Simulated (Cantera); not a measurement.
A freely propagating, adiabatic, planar premixed flame of C2H4 : O2 : N2 = 1 : 2.5 : 10.5 (molar parts), equivalence ratio 1.2, unburnt at 425 K and 7.60 atm; multicomponent+Soret transport, grid criteria slope 0.08 and curve 0.16, no radiation.

Cantera simulation using GRI-Mech 3.0 (53 species, 325 reactions); the numbers are that mechanism's predictions, not measurements. GRI-Mech 3.0 was tuned for natural gas; its chemistry of ethylene as a main component is partial and can be far from experiment. Burning velocities carry a grid error of a few per cent, more on coarse grids.

x: mole fraction of selected species; z is measured from the peak of heat release.

```tsv
z (mm)	T (K)	u (m/s)	x C2H4	x O2	x HO2	x H2	x HCO	x HCN
-0.128	425	0.851	0.0714	0.178	1.61e-7	0.000422	<1e-8	<1e-8
-0.0854	426	0.854	0.0713	0.178	1.61e-6	0.00127	<1e-8	<1e-8
-0.0640	430	0.863	0.0713	0.178	5.98e-6	0.00226	<1e-8	<1e-8
-0.0427	___	0.936	0.0706	0.175	5.60e-5	0.00468	<1e-8	4.51e-8
-0.0213	___	1.66	0.0586	0.147	0.000799	0.0108	1.09e-6	8.84e-7
-0.0107	___	2.62	0.0356	0.106	0.00104	0.0158	3.37e-5	2.71e-6
0	___	3.56	0.0113	0.0619	0.000407	0.0196	7.83e-5	6.39e-6
0.0107	1942	4.13	0.00151	0.0329	8.55e-5	0.0192	4.21e-5	1.10e-5
0.0213	2060	4.37	8.83e-5	0.0179	2.84e-5	0.0172	1.32e-5	1.07e-5
0.0427	2147	4.53	1.22e-7	0.00783	1.09e-5	0.0159	9.22e-7	3.81e-6
0.0854	2224	4.66	<1e-8	0.00376	5.02e-6	0.0163	4.42e-7	4.80e-7
0.171	2286	4.77	<1e-8	0.00181	2.16e-6	0.0158	2.56e-7	3.18e-8
0.342	2325	4.84	<1e-8	0.000723	7.28e-7	0.0153	1.41e-7	<1e-8
```

Some entries are withheld; supply them.


- -0.0427, T (K): 465
- -0.0213, T (K): 813
- -0.0107, T (K): 1258
- 0, T (K): 1685
